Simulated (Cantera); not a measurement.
Charge: 1 mol Si, 0.12 mol NH3, 0.71 mol CO, at 5.10 mbar.

These are equilibrium values from Cantera (NASA tables, ideal gas, pure condensed phases), not measurements of a reactor. Candidate condensed phases: C, C6H6, C7H8, C8H18, H2O, Si, SiC, SiO2, Si2N2O, Si3N4; 151 gas species. Mutual solubility and eutectic melting of coexisting phases are not modelled. The tables' values for SiN are old estimates; treat these amounts as uncertain. The tables hold silica as quartz up to 1696 K and as liquid above; real silica turns to tridymite and cristobalite and melts near 1996 K. Equilibrium is a limit: real reactors are often held back by kinetics, nucleation or transport.

x: gas mole fraction; n: condensed amount in mol.

```csv
T (K),x SiO,x H2,x CO,x N2,x H,n SiC(s),n SiO2(β-quartz),n Si2N2O(s)
1623,0.381,0.312,0.304,0.00268,0.000540,0.535,0.128,0.0585
1648,0.496,0.215,0.285,0.00423,0.000578,0.472,0,0.0565
1673,0.499,0.212,0.279,0.00975,0.000735,0.474,0,0.0517
1698,0.505,0.207,0.266,?,?,0.479,0,?
1723,0.516,0.197,0.241,0.0442,0.00113,0.490,0,0.0197
1748,0.526,0.189,0.221,0.0631,0.00139,0.500,0,0
1773,0.526,0.188,0.221,0.0631,0.00173,0.500,0,0
1798,0.525,0.188,0.221,0.0631,0.00214,0.500,0,0
1823,0.525,0.188,0.221,0.0630,0.00263,0.500,0,0
1848,0.525,0.187,0.221,0.0630,?,0.500,0,0
1873,0.524,0.187,0.221,0.0629,0.00391,0.499,0,0
1898,0.523,0.186,0.221,0.0629,0.00472,0.499,0,0
1923,0.522,0.186,0.221,0.0628,0.00568,0.499,0,0
```

Problem. Complete the blanks.

Solution. 
- 1848, x H: 0.00321
- 1698, x N2: 0.0215
- 1698, x H: 0.000921
- 1698, n Si2N2O(s): 0.0414
